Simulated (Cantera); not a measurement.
Input (Python, Cantera):

```python
import numpy as np
import cantera as ct

gas = ct.Solution("gri30.yaml")
gas.TP = 300, 100000
flame = ct.CounterflowDiffusionFlame(gas, width=0.02)
flame.fuel_inlet.X, flame.fuel_inlet.T = {'C2H6': 1}, 498
flame.oxidizer_inlet.X, flame.oxidizer_inlet.T = {'O2': 0.24, 'N2': 0.76}, 375
flame.set_refine_criteria(ratio=3, slope=0.12, curve=0.24, prune=0.03)
show = ['OH', 'H', 'NO', 'CO', 'C2H2']

rows = []
print(f"{'mdot':>8s}{'a_max':>10s}{'a_mean':>10s}{'Tmax/K':>9s}" + "".join(f"{s:>11s}" for s in show) + "   (peak mole fractions)")
for i, mdot in enumerate([0.25, 0.35, 0.48, 0.67, 0.94, 1.3, 1.8, 2.5, 3.5, 4.9]):  # kg/m2/s on the oxidiser side
    flame.oxidizer_inlet.mdot, flame.fuel_inlet.mdot = mdot, 0.75 * mdot
    flame.solve(loglevel=0, auto=(i == 0))
    if flame.T.max() < max(498, 375) + 100:
        print(f"{mdot:8.3g}  no burning solution found from the previous one")
        break
    dT = np.abs(np.gradient(flame.T, flame.grid))
    rows.append([flame.strain_rate("max"), flame.strain_rate("mean"), flame.T.max(),
                 *(flame.X[gas.species_index(s)].max() for s in show), max(dT[0], dT[-1]) / dT.max()])
    print(f"{mdot:8.3g}{rows[-1][0]:10.1f}{rows[-1][1]:10.1f}{rows[-1][2]:9.1f}" + "".join(f"{x:11.3e}" for x in rows[-1][3:-1]))
```

Result:

```
    mdot     a_max    a_mean   Tmax/K         OH          H         NO         CO       C2H2   (peak mole fractions)
    0.25     187.3      26.4   2195.8  1.021e-02  5.124e-03  3.561e-04  7.881e-02  4.820e-02
    0.35     251.7      36.9   2172.5  1.019e-02  5.458e-03  3.302e-04  7.797e-02  4.649e-02
    0.48     333.0      50.6   2152.6  1.017e-02  5.783e-03  3.081e-04  7.728e-02  4.487e-02
    0.67     448.7      70.7   2133.0  1.013e-02  6.140e-03  2.852e-04  7.663e-02  4.313e-02
    0.94     608.5      99.1   2115.4  1.009e-02  6.517e-03  2.621e-04  7.621e-02  4.140e-02
     1.3     813.4     137.1   2095.8  9.953e-03  6.841e-03  2.364e-04  7.578e-02  3.955e-02
     1.8    1087.1     189.8   2073.0  9.696e-03  7.106e-03  2.074e-04  7.541e-02  3.736e-02
     2.5    1457.7     263.6   2048.4  9.353e-03  7.312e-03  1.760e-04  7.535e-02  3.491e-02
     3.5    1969.9     369.1   2019.4  8.875e-03  7.418e-03  1.418e-04  7.566e-02  3.187e-02
     4.9    2662.6     516.7   1986.7  8.257e-03  7.380e-03  1.071e-04  7.665e-02  2.835e-02
```

Computed with Cantera and GRI-Mech 3.0 (53 species, 325 reactions). GRI-Mech 3.0 has no aromatics or soot, which form on the fuel side of real flames. The maximum strain rate includes the flame's own expansion and is several times the mean.
